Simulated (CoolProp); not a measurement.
Acetone at 504.93 K and 2.49 MPa is throttled through a valve to 0.539 MPa with no heat exchange. Each further row changes one setting.

Model: reference Helmholtz-energy equation of state, Lemmon 2006, in CoolProp. It is a short technical equation, of lower accuracy than the large ones.

```
case                       temperature change (K)  final density (kg/m³)
-------------------------  ----------------------  ---------------------
as stated                                   -28.5                   8.40
outlet pressure 0.162 MPa                   -34.3                   2.45
outlet pressure 0.701 MPa                   -26.1                   11.1
```
